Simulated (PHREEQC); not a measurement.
Consider water at 10 °C with 0.11 mol/kgw NH3 and 1.2e-05 mol/kgw H4SiO4. Closed to the air; pH follows from the charge balance.

All values are PHREEQC results (ion-association model, wateq4f.dat), not measurements.

Q: Give the saturation index SI = log(IAP/K) of Chalcedony (SiO2), SiO2(a) (SiO2), Quartz (SiO2), before anything precipitates. Which could form?

A: Chalcedony -2.78; SiO2(a) -3.68; Quartz -2.31. All of them are undersaturated. (pH 11.65.)

Away from 25 °C the constants follow the database's enthalpies or fits; those with neither stay at their 25 °C values.
